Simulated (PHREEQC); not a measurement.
Part of a PHREEQC output (ion-association model, wateq4f.dat) (species under 1e-09 mol/kgw left out):

```
Initial solution 1.

-----------------------------Solution composition------------------------------

	Elements           Molality       Moles

	C(4)              3.912e-02   3.912e-02  Equilibrium with CO2(g)
	F                 1.930e-02   1.930e-02
	N(-3)             7.000e-03   7.000e-03
	Si                1.300e-03   1.300e-03

----------------------------Description of solution----------------------------

                                       pH  =   3.048      Charge balance
                                       pe  =   4.000
                        Activity of water  =   0.999
                 Ionic strength (mol/kgw)  =   9.278e-03
                       Mass of water (kg)  =   1.000e+00
                 Total alkalinity (eq/kg)  =  -1.230e-02
                       Total CO2 (mol/kg)  =   3.912e-02
                       Temperature (°C)  =  20.00
                  Electrical balance (eq)  =  -7.678e-12
 Percent error, 100*(Cat-|An|)/(Cat+|An|)  =  -0.00
                               Iterations  =  14
                                  Total H  = 1.110476e+02
                                  Total O  = 5.558448e+01

----------------------------Distribution of species----------------------------

                                               Log       Log       Log    mole V
   Species          Molality    Activity  Molality  Activity     Gamma  cm³/mol

   H+              9.781e-04   8.963e-04    -3.010    -3.048    -0.038      0.00
   H2O             5.551e+01   9.990e-01     1.744    -0.000     0.000     18.05
C(4)          3.912e-02
   CO2             3.910e-02   3.919e-02    -1.408    -1.407     0.001     (0)
   HCO3-           1.995e-05   1.813e-05    -4.700    -4.742    -0.042     (0)
F             1.930e-02
   HF              5.818e-03   5.831e-03    -2.235    -2.234     0.001     (0)
   F-              5.246e-03   4.742e-03    -2.280    -2.324    -0.044     (0)
   SiF6-2          1.300e-03   8.823e-04    -2.886    -3.054    -0.168     (0)
   HF2-            1.125e-04   1.017e-04    -3.949    -3.993    -0.044     (0)
   H2F2            1.056e-04   1.059e-04    -3.976    -3.975     0.001     (0)
N(-3)         7.000e-03
   NH4+            7.000e-03   6.340e-03    -2.155    -2.198    -0.043     (0)
   NH3             2.814e-09   2.814e-09    -8.551    -8.551     0.000     (0)
Si            1.300e-03
   SiF6-2          1.300e-03   8.823e-04    -2.886    -3.054    -0.168     (0)
   H4SiO4          4.946e-08   4.956e-08    -7.306    -7.305     0.001     (0)

------------------------------Saturation indices-------------------------------

  Phase               SI** log IAP   log K(293 K,   1 atm)

  Chalcedony       -3.69     -7.30   -3.61  SiO2
  CO2(g)            0.00     -1.41   -1.41  CO2
  Cristobalite     -3.65     -7.30   -3.66  SiO2
  H2(g)           -14.10    -17.22   -3.13  H2
  H2O(g)           -1.64     -0.00    1.64  H2O
  NH3(g)          -10.42     -8.55    1.87  NH3
  O2(g)           -56.72    -59.58   -2.85  O2
  Quartz           -3.25     -7.30   -4.06  SiO2
  Silicagel        -4.23     -7.30   -3.07  SiO2
  SiO2(a)          -4.55     -7.30   -2.75  SiO2

**For a gas, SI = log10(fugacity). Fugacity = pressure * phi / 1 atm.
  For ideal gases, phi = 1.
```

Problem. What share of the F does its main species hold, and what mean charge does dissolved F carry?

Solution. SiF6-2 holds 40 % of the F; over all its species the charge per F is -0.41.

Precipitation was switched off in this run. Complexes and solids missing from the database can't appear. SiF6-2 is the database's only silicon fluoride. Rows of some solids may be left out of the saturation table. The pe isn't typed and stays at its default of 4, so the indices of metals, sulfur and redox gases mean little.
